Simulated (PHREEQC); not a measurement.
PHREEQC input (ion-association model, phreeqc.dat):

```
SOLUTION 1
  temp 25
  units mol/kgw
  pH 7 charge
  N(5) 0.03227
  Cu(2) 0.016
  B 0.24
END
```

Output (species under 1e-12 mol/kgw left out):

```
Initial solution 1.

-----------------------------Solution composition------------------------------

	Elements           Molality       Moles

	B                 2.400e-01   2.400e-01
	Cu(2)             1.600e-02   1.600e-02
	N(5)              3.227e-02   3.227e-02

----------------------------Description of solution----------------------------

                                       pH  =   3.634      Charge balance
                                       pe  =   4.000
    Specific Conductance (µS/cm,  25°C)  = 3430
                        Density (g/cm³)  =   1.00487
                               Volume (L)  =   1.01292
                        Activity of water  =   0.995
                 Ionic strength (mol/kgw)  =   4.827e-02
                       Mass of water (kg)  =   1.000e+00
                 Total alkalinity (eq/kg)  =  -2.700e-04
                       Temperature (°C)  =  25.00
                  Electrical balance (eq)  =   8.892e-11
 Percent error, 100*(Cat-|An|)/(Cat+|An|)  =   0.00
                               Iterations  =  14
                                  Total H  = 1.117327e+02
                                  Total O  = 5.632303e+01

----------------------------Distribution of species----------------------------

                                               Log       Log       Log    mole V
   Species          Molality    Activity  Molality  Activity     Gamma  cm³/mol

   H+              2.714e-04   2.321e-04    -3.566    -3.634    -0.068      0.00
   OH-             5.333e-11   4.340e-11   -10.273   -10.362    -0.089     -3.88
   H2O             5.551e+01   9.951e-01     1.744    -0.002     0.000     18.07
B             2.400e-01
   H3BO3           2.400e-01   2.427e-01    -0.620    -0.615     0.005     39.23
   H2BO3-          7.310e-07   6.018e-07    -6.136    -6.221    -0.084     (0)
Cu(2)         1.600e-02
   Cu+2            1.600e-02   7.786e-03    -1.796    -2.109    -0.313    -26.13
   CuOH+           4.079e-07   3.339e-07    -6.389    -6.476    -0.087     (0)
   Cu2(OH)2+2      1.062e-07   4.878e-08    -6.974    -7.312    -0.338     (0)
   Cu(OH)2         2.958e-09   2.991e-09    -8.529    -8.524     0.005     (0)
N(5)          3.227e-02
   NO3-            3.227e-02   2.610e-02    -1.491    -1.583    -0.092     29.67

------------------------------Saturation indices-------------------------------

  Phase               SI** log IAP   log K(298 K,   1 atm)

  H2(g)           -15.32    -18.42   -3.10  H2
  H2O(g)           -1.50     -0.00    1.50  H2O
  O2(g)           -52.65    -55.55   -2.89  O2

**For a gas, SI = log10(fugacity). Fugacity = pressure * phi / 1 atm.
  For ideal gases, phi = 1.
```

This is a speciation only: nothing precipitates in the calculation. Complexes and solids missing from the database can't appear. Rows of some solids may be left out of the saturation table. The pe isn't typed and stays at its default of 4, so the indices of metals, sulfur and redox gases mean little.
